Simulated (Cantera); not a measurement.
Cantera run, input and output.

```python
import numpy as np
import cantera as ct

gas = ct.Solution("gri30.yaml")
gas.TPX = 1725, 400000, {'C2H4': 1, 'O2': 4.17, 'N2': 15.7}
reactor = ct.IdealGasConstPressureReactor(gas, energy="on", clone=False)
net = ct.ReactorNet([reactor])
net.rtol, net.atol = 1e-08, 1e-16
show = ['C2H4', 'O2', 'CH3', 'HCO', 'NO']
times = np.geomspace(3e-06, 1, 16)

steps = ct.SolutionArray(gas, extra=["t"])
rows = []
print(f"{'t/s':>10s}{'T/K':>9s}{'P/Pa':>11s}" + "".join(f"{s:>11s}" for s in show))
for t in times:
    while net.time < t:
        t_next = net.step()
        steps.append(gas.state, t=t_next)
    rows.append([np.interp(t, steps.t, y) for y in (steps.T, steps.P, *steps(*show).X.T)])
    print(f"{t:10.3e}{rows[-1][0]:9.1f}{rows[-1][1]:11.4g}" + "".join(f"{x:11.3e}" for x in rows[-1][2:]))
rate = np.gradient(steps.T, steps.t)
print("integrator steps:", len(steps.t))
if steps.T.max() > steps.T[0] + 200:
    print(f"time of steepest temperature rise: {steps.t[rate.argmax()]:.4e} s")
gas.TPX = 1725, 400000, {'C2H4': 1, 'O2': 4.17, 'N2': 15.7}
gas.equilibrate("HP")
print(f"equilibrium (HP): T = {gas.T:.1f} K  " + "  ".join(f"{s} {gas[s].X[0]:.3e}" for s in show))
```

It prints:

```
       t/s      T/K       P/Pa       C2H4         O2        CH3        HCO         NO
 3.000e-06   1730.1      4e+05  4.518e-02  1.969e-01  5.780e-04  3.603e-05  3.008e-10
 7.003e-06   2485.9      4e+05  4.567e-16  7.254e-02  5.200e-11  2.054e-07  5.171e-05
 1.635e-05   2693.9      4e+05  7.273e-24  6.504e-02  5.833e-15  9.106e-08  3.829e-04
 3.817e-05   2850.1      4e+05  4.683e-24  6.254e-02  5.421e-15  4.509e-08  1.461e-03
 8.910e-05   2885.8      4e+05  4.324e-24  6.065e-02  5.571e-15  3.788e-08  4.043e-03
 2.080e-04   2880.9      4e+05  4.331e-24  5.843e-02  5.540e-15  3.716e-08  8.921e-03
 4.856e-04   2873.4      4e+05  4.348e-24  5.555e-02  5.494e-15  3.638e-08  1.532e-02
 1.134e-03   2868.9      4e+05  4.359e-24  5.384e-02  5.467e-15  3.594e-08  1.911e-02
 2.646e-03   2868.3      4e+05  4.360e-24  5.362e-02  5.464e-15  3.588e-08  1.959e-02
 6.178e-03   2868.3      4e+05  4.360e-24  5.362e-02  5.464e-15  3.588e-08  1.960e-02
 1.442e-02   2868.3      4e+05  4.360e-24  5.362e-02  5.464e-15  3.588e-08  1.960e-02
 3.367e-02   2868.3      4e+05  4.360e-24  5.362e-02  5.464e-15  3.588e-08  1.960e-02
 7.860e-02   2868.3      4e+05  4.360e-24  5.362e-02  5.464e-15  3.588e-08  1.960e-02
 1.835e-01   2868.3      4e+05  4.360e-24  5.362e-02  5.464e-15  3.588e-08  1.960e-02
 4.284e-01   2868.3      4e+05  4.360e-24  5.362e-02  5.464e-15  3.588e-08  1.960e-02
 1.000e+00   2868.3      4e+05  4.360e-24  5.362e-02  5.464e-15  3.588e-08  1.960e-02
integrator steps: 1590
time of steepest temperature rise: 4.7667e-06 s
equilibrium (HP): T = 2868.3 K  C2H4 5.074e-24  O2 5.362e-02  CH3 7.635e-15  HCO 3.588e-08  NO 1.960e-02
```

Computed with Cantera and GRI-Mech 3.0 (53 species, 325 reactions). GRI-Mech 3.0 was tuned for natural gas; its chemistry of ethylene as a main component is partial and can be far from experiment.
